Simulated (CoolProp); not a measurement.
A single-stage vapour-compression cycle with the fluid: evaporating at 227.15 K (dew point), condensing at 291.15 K (bubble point), superheat 8 K, subcooling 0 K, compressor efficiency 0.7, no pressure losses. The same conditions are run with several fluids, on thermodynamics alone (safety and materials aside).

Computed with CoolProp (reference Helmholtz-energy equation of state of each fluid (nitrous oxide: Lemmon 2006; R13: Platzer 1990; R1234yf: Lemmon 2022; R404A: Lemmon 2003; R124: de Vries 1995; R507A: Lemmon 2003)). The equations of Platzer and Polt are older, rougher fits. Blends and air are pseudo-pure fits.

| fluid | cooling COP | pressure ratio | discharge temperature (K) | refrigerating effect (kJ/kg) | volumetric capacity (kJ/m³) |
|---|---|---|---|---|---|
| nitrous oxide | 1.49 | 6.40 | 397.5 | 194 | 3640 |
| R13 | 1.28 | 6.25 | 332.9 | 60.0 | 1740 |
| R1234yf | 1.77 | 12.1 | 319.6 | 115 | 315 |
| R404A | 1.70 | 10.5 | 331.5 | 120 | 619 |
| R124 | 1.87 | 16.3 | 329.8 | 118 | 157 |
| R507A | 1.72 | 10.1 | 329.3 | 117 | 648 |
